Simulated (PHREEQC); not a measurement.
Part of a PHREEQC output (ion-association model, phreeqc.dat) (species under 1e-09 mol/kgw left out):

```
Initial solution 1.

-----------------------------Solution composition------------------------------

	Elements           Molality       Moles

	Cl                1.000e-03   1.000e-03
	Fe(2)             8.300e-04   8.300e-04
	Mg                1.700e-03   1.700e-03
	S(6)              2.530e-03   2.530e-03

----------------------------Description of solution----------------------------

                                       pH  =   3.102      Charge balance
                                       pe  =   4.000
    Specific Conductance (µS/cm,  34°C)  = 993
                        Density (g/cm³)  =   0.99472
                               Volume (L)  =   1.00568
                        Activity of water  =   1.000
                 Ionic strength (mol/kgw)  =   8.929e-03
                       Mass of water (kg)  =   1.000e+00
                 Total alkalinity (eq/kg)  =  -1.000e-03
                       Temperature (°C)  =  34.00
                  Electrical balance (eq)  =  -3.514e-15
 Percent error, 100*(Cat-|An|)/(Cat+|An|)  =  -0.00
                               Iterations  =   6
                                  Total H  = 1.110134e+02
                                  Total O  = 5.551634e+01

----------------------------Distribution of species----------------------------

                                               Log       Log       Log    mole V
   Species          Molality    Activity  Molality  Activity     Gamma  cm³/mol

   H+              8.643e-04   7.914e-04    -3.063    -3.102    -0.038      0.00
   H2O             5.551e+01   9.999e-01     1.744    -0.000     0.000     18.12
Cl            1.000e-03
   Cl-             9.993e-04   9.034e-04    -3.000    -3.044    -0.044     18.31
   FeCl+           6.592e-07   5.966e-07    -6.181    -6.224    -0.043     (0)
Fe(2)         8.300e-04
   Fe+2            6.995e-04   4.784e-04    -3.155    -3.320    -0.165    -21.45
   FeSO4           1.290e-04   1.293e-04    -3.889    -3.888     0.001     10.63
   FeHSO4+         7.762e-07   7.025e-07    -6.110    -6.153    -0.043     (0)
   FeCl+           6.592e-07   5.966e-07    -6.181    -6.224    -0.043     (0)
Mg            1.700e-03
   Mg+2            1.350e-03   9.223e-04    -2.870    -3.035    -0.165    -21.95
   MgSO4           3.500e-04   3.508e-04    -3.456    -3.455     0.001      6.14
S(6)          2.530e-03
   SO4-2           1.915e-03   1.295e-03    -2.718    -2.888    -0.170     15.67
   MgSO4           3.500e-04   3.508e-04    -3.456    -3.455     0.001      6.14
   HSO4-           1.350e-04   1.221e-04    -3.870    -3.913    -0.043     40.84
   FeSO4           1.290e-04   1.293e-04    -3.889    -3.888     0.001     10.63
   FeHSO4+         7.762e-07   7.025e-07    -6.110    -6.153    -0.043     (0)

------------------------------Saturation indices-------------------------------

  Phase               SI** log IAP   log K(307 K,   1 atm)

  H2(g)           -14.27    -17.39   -3.12  H2
  H2O(g)           -1.28     -0.00    1.28  H2O
  Melanterite      -4.10     -6.21   -2.11  FeSO4:7H2O
  O2(g)           -51.83    -54.78   -2.95  O2

**For a gas, SI = log10(fugacity). Fugacity = pressure * phi / 1 atm.
  For ideal gases, phi = 1.
```

### Question
What share of the S does its main species hold, and what mean charge does dissolved S carry?

### Answer
SO4-2 holds 76 % of the S; over all its species the charge per S is -1.57.

Precipitation was switched off in this run. Species that the database lacks are ignored. Rows of some solids may be left out of the saturation table. The pe isn't typed and stays at its default of 4, so the indices of metals, sulfur and redox gases mean little. Solids whose constants lack an enthalpy keep their 25 °C log K in the table.
